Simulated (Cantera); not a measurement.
A closed system holds: 1 mol CHF3, 0.14 mol Si, held at 0.000280 bar.

Points: T (K) = 1998, 2048, 2098, 2148, 2198, 2248, 2298, 2348, 2398, 2448, 2498.

Cantera's Mixture.equilibrate('TP', solver="vcs", rtol=1e-11, max_steps=5000) on the NASA tables stopped like this:

```
ERROR: FAILURE its = 5001!

*******************************************************************************
CanteraError thrown by MultiPhase::equilibrate:
VCS solver failed. Return code: -1
*******************************************************************************
```

Question: What got this run through?

Answer: One answer among several that fit: The failure is numerical, not chemical. The same input converged with solver="gibbs", rtol=1e-10, max_steps=50000, and the result passed a check of the equilibrium conditions:
```
log10 of partial pressures in bar; condensed amounts in mol
       T/K         F        HF       CF2      SiF4       CF4        CF      SiF3         H     C(gr)
      1998    -4.175    -3.855    -4.400    -4.709    -4.880    -6.513    -8.059    -8.658    0.6143
      2048    -4.066    -3.885    -4.411    -4.739    -5.252    -6.299    -7.811    -8.422    0.6519
      2098    -3.990    -3.907    -4.476    -4.762    -5.718    -6.123    -7.541    -8.162    0.7066
      2148    -3.937    -3.923    -4.579    -4.778    -6.242    -5.976    -7.258    -7.889    0.7645
      2198    -3.900    -3.934    -4.705    -4.791    -6.796    -5.849    -6.972    -7.611     0.816
      2248    -3.874    -3.943    -4.843    -4.802    -7.362    -5.737    -6.689    -7.334    0.8572
      2298    -3.856    -3.950    -4.990    -4.814    -7.932    -5.637    -6.412    -7.060    0.8876
      2348    -3.844    -3.955    -5.141    -4.829    -8.497    -5.547    -6.146    -6.791    0.9078
      2398    -3.835    -3.960    -5.292    -4.851    -9.052    -5.464    -5.896    -6.530    0.9191
      2448    -3.830    -3.966    -5.442    -4.886    -9.594    -5.387    -5.667    -6.278    0.9218
      2498    -3.826    -3.973    -5.589    -4.942   -10.120    -5.314    -5.468    -6.036     0.915
```

The gas is ideal and each condensed phase is pure. The tables' values for SiF3, SiF2 are old estimates; treat these amounts as uncertain. Gases not in the tables: C2F6 and larger saturated fluorocarbons.
